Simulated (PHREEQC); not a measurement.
PHREEQC input (ion-association model, phreeqc.dat):

```
SOLUTION 1
  temp 25
  units mmol/kgw
  pH 7 charge
  Cl 47.11
  Cu(2) 15
  Fe(3) 0.37
END
```

Output (species under 1e-10 mol/kgw left out):

```
Initial solution 1.

-----------------------------Solution composition------------------------------

	Elements           Molality       Moles

	Cl                4.711e-02   4.711e-02
	Cu(2)             1.500e-02   1.500e-02
	Fe(3)             3.700e-04   3.700e-04

----------------------------Description of solution----------------------------

                                       pH  =   1.867      Charge balance
                                       pe  =   4.000
    Specific Conductance (µS/cm,  25°C)  = 9012
                        Density (g/cm³)  =   0.99922
                               Volume (L)  =   1.00344
                        Activity of water  =   0.999
                 Ionic strength (mol/kgw)  =   6.109e-02
                       Mass of water (kg)  =   1.000e+00
                 Total alkalinity (eq/kg)  =  -1.674e-02
                       Temperature (°C)  =  25.00
                  Electrical balance (eq)  =   1.827e-16
 Percent error, 100*(Cat-|An|)/(Cat+|An|)  =   0.00
                               Iterations  =  14
                                  Total H  = 1.110285e+02
                                  Total O  = 5.550627e+01

----------------------------Distribution of species----------------------------

                                               Log       Log       Log    mole V
   Species          Molality    Activity  Molality  Activity     Gamma  cm³/mol

   H+              1.605e-02   1.357e-02    -1.795    -1.867    -0.073      0.00
   H2O             5.551e+01   9.987e-01     1.744    -0.001     0.000     18.07
Cl            4.711e-02
   Cl-             4.615e-02   3.697e-02    -1.336    -1.432    -0.096     18.28
   CuCl+           8.048e-04   6.464e-04    -3.094    -3.189    -0.095      0.86
   FeCl+2          1.121e-04   4.908e-05    -3.950    -4.309    -0.359     (0)
   CuCl2           1.265e-05   1.283e-05    -4.898    -4.892     0.006     31.02
   FeCl2+          9.964e-06   8.105e-06    -5.002    -5.091    -0.090     (0)
   FeCl3           2.954e-08   2.996e-08    -7.530    -7.523     0.006     (0)
   CuCl3-          2.096e-09   1.683e-09    -8.679    -8.774    -0.095     (0)
Cu(2)         1.500e-02
   Cu+2            1.418e-02   6.497e-03    -1.848    -2.187    -0.339    -26.07
   CuCl+           8.048e-04   6.464e-04    -3.094    -3.189    -0.095      0.86
   CuCl2           1.265e-05   1.283e-05    -4.898    -4.892     0.006     31.02
   CuOH+           5.952e-09   4.781e-09    -8.225    -8.321    -0.095     (0)
   CuCl3-          2.096e-09   1.683e-09    -8.679    -8.774    -0.095     (0)
Fe(3)         3.700e-04
   Fe+3            1.989e-04   4.396e-05    -3.701    -4.357    -0.656     (0)
   FeCl+2          1.121e-04   4.908e-05    -3.950    -4.309    -0.359     (0)
   FeOH+2          4.770e-05   2.089e-05    -4.321    -4.680    -0.359     (0)
   FeCl2+          9.964e-06   8.105e-06    -5.002    -5.091    -0.090     (0)
   Fe(OH)2+        6.228e-07   5.090e-07    -6.206    -6.293    -0.088     (0)
   Fe2(OH)2+4      3.447e-07   1.174e-08    -6.463    -7.930    -1.468     (0)
   FeCl3           2.954e-08   2.996e-08    -7.530    -7.523     0.006     (0)
   Fe3(OH)4+5      2.453e-10   1.249e-12    -9.610   -11.903    -2.293     (0)

------------------------------Saturation indices-------------------------------

  Phase               SI** log IAP   log K(298 K,   1 atm)

  Fe(OH)3(a)       -3.65      1.24    4.89  Fe(OH)3
  Goethite          2.24      1.24   -1.00  FeOOH
  H2(g)           -11.78    -14.88   -3.10  H2
  H2O(g)           -1.50     -0.00    1.50  H2O
  Hematite          6.50      2.49   -4.01  Fe2O3
  O2(g)           -59.72    -62.61   -2.89  O2

**For a gas, SI = log10(fugacity). Fugacity = pressure * phi / 1 atm.
  For ideal gases, phi = 1.
```

No solid was allowed to form. Examples of supersaturated solids here: Hematite (slow to form), Goethite (slow to form). Others may be too. Rows of some solids may be left out of the saturation table. The pe isn't typed and stays at its default of 4, so the indices of metals, sulfur and redox gases mean little.
